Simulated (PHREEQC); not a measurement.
Solution (90 °C): 22 mmol/kgw HF, 0.033 mmol/kgw (CH3)4NF and 2.8 mmol/kgw H3PO4. Closed to the air; pH follows from the charge balance.

Model: ion-association model, wateq4f.dat, run in PHREEQC.

No solid was allowed to form.

Predict the pH, ionic strength.

pH 2.54; ionic strength 0.00310 mol/kgw.

In which forms is F present?

HF 92 %, F- 6.2 %, HF2- 1.0 %, H2F2 0.7 % of the F.

Complexes and solids missing from the database can't appear. (CH3)4N+ isn't in the database: it is added as a free cation with an ion size of 4 Å. H3PO4, which wateq4f.dat lacks, is added to it with the constant of phreeqc.dat. Away from 25 °C the constants follow the database's enthalpies or fits; those with neither stay at their 25 °C values.
